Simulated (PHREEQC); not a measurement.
PHREEQC input (ion-association model, wateq4f.dat):

```
SOLUTION 1
  temp 20
  units mol/kgw
  pH 7 charge
  F 0.100886
  Si 9.1e-05
  B 8.5e-05
  Cl 0.19
END
```

Output:

```
Initial solution 1.

-----------------------------Solution composition------------------------------

	Elements           Molality       Moles

	B                 8.500e-05   8.500e-05
	Cl                1.900e-01   1.900e-01
	F                 1.009e-01   1.009e-01
	Si                9.100e-05   9.100e-05

----------------------------Description of solution----------------------------

                                       pH  =   0.816      Charge balance
                                       pe  =   4.000
                        Activity of water  =   0.992
                 Ionic strength (mol/kgw)  =   1.910e-01
                       Mass of water (kg)  =   1.000e+00
                 Total alkalinity (eq/kg)  =  -2.909e-01
                       Temperature (°C)  =  20.00
                  Electrical balance (eq)  =   5.399e-17
 Percent error, 100*(Cat-|An|)/(Cat+|An|)  =   0.00
                               Iterations  =  19
                                  Total H  = 1.113027e+02
                                  Total O  = 5.550622e+01

----------------------------Distribution of species----------------------------

                                               Log       Log       Log    mole V
   Species          Molality    Activity  Molality  Activity     Gamma  cm³/mol

   H+              1.909e-01   1.528e-01    -0.719    -0.816    -0.097      0.00
   OH-             6.186e-14   4.407e-14   -13.209   -13.356    -0.147     (0)
   H2O             5.551e+01   9.921e-01     1.744    -0.003     0.000     18.05
B             8.500e-05
   BF4-            8.460e-05   5.816e-05    -4.073    -4.235    -0.163     (0)
   BF3OH-          3.915e-07   2.692e-07    -6.407    -6.570    -0.163     (0)
   BF2(OH)2-       6.176e-09   4.246e-09    -8.209    -8.372    -0.163     (0)
   H3BO3           5.538e-09   5.787e-09    -8.257    -8.238     0.019     (0)
   BF(OH)3-        1.087e-12   7.471e-13   -11.964   -12.127    -0.163     (0)
   H2BO3-          2.889e-17   1.986e-17   -16.539   -16.702    -0.163     (0)
Cl            1.900e-01
   Cl-             1.900e-01   1.363e-01    -0.721    -0.866    -0.144     (0)
F             1.009e-01
   HF              6.862e-02   7.171e-02    -1.164    -1.144     0.019     (0)
   H2F2            1.532e-02   1.601e-02    -1.815    -1.796     0.019     (0)
   F-              4.800e-04   3.420e-04    -3.319    -3.466    -0.147     (0)
   HF2-            1.266e-04   9.024e-05    -3.897    -4.045    -0.147     (0)
   SiF6-2          9.100e-05   2.779e-05    -4.041    -4.556    -0.515     (0)
   BF4-            8.460e-05   5.816e-05    -4.073    -4.235    -0.163     (0)
   BF3OH-          3.915e-07   2.692e-07    -6.407    -6.570    -0.163     (0)
   BF2(OH)2-       6.176e-09   4.246e-09    -8.209    -8.372    -0.163     (0)
   BF(OH)3-        1.087e-12   7.471e-13   -11.964   -12.127    -0.163     (0)
H(0)          3.329e-13
   H2              1.664e-13   1.739e-13   -12.779   -12.760     0.019     (0)
O(0)          0.000e+00
   O2              0.000e+00   0.000e+00   -68.528   -68.509     0.019     (0)
Si            9.100e-05
   SiF6-2          9.100e-05   2.779e-05    -4.041    -4.556    -0.515     (0)
   H4SiO4          1.221e-11   1.276e-11   -10.913   -10.894     0.019     (0)
   H3SiO4-         1.422e-20   1.029e-20   -19.847   -19.988    -0.141     (0)
   H2SiO4-2        1.032e-32   3.274e-33   -31.986   -32.485    -0.499     (0)

------------------------------Saturation indices-------------------------------

  Phase               SI** log IAP   log K(293 K,   1 atm)

  Chalcedony       -7.28    -10.89   -3.61  SiO2
  Cristobalite     -7.23    -10.89   -3.66  SiO2
  H2(g)            -9.63    -12.76   -3.13  H2
  H2O(g)           -1.65     -0.00    1.64  H2O
  O2(g)           -65.65    -68.51   -2.85  O2
  Quartz           -6.83    -10.89   -4.06  SiO2
  Silicagel        -7.81    -10.89   -3.07  SiO2
  SiO2(a)          -8.13    -10.89   -2.75  SiO2

**For a gas, SI = log10(fugacity). Fugacity = pressure * phi / 1 atm.
  For ideal gases, phi = 1.
```

This is a speciation only: nothing precipitates in the calculation. Complexes and solids missing from the database can't appear. wateq4f.dat counts part of the HF as a dimer, H2F2, which phreeqc.dat doesn't know; its constant is uncertain. SiF6-2 is the database's only silicon fluoride. Real BF4- forms and hydrolyses slowly; the run takes it at equilibrium. Rows of some solids may be left out of the saturation table. The pe isn't typed and stays at its default of 4, so the indices of metals, sulfur and redox gases mean little.
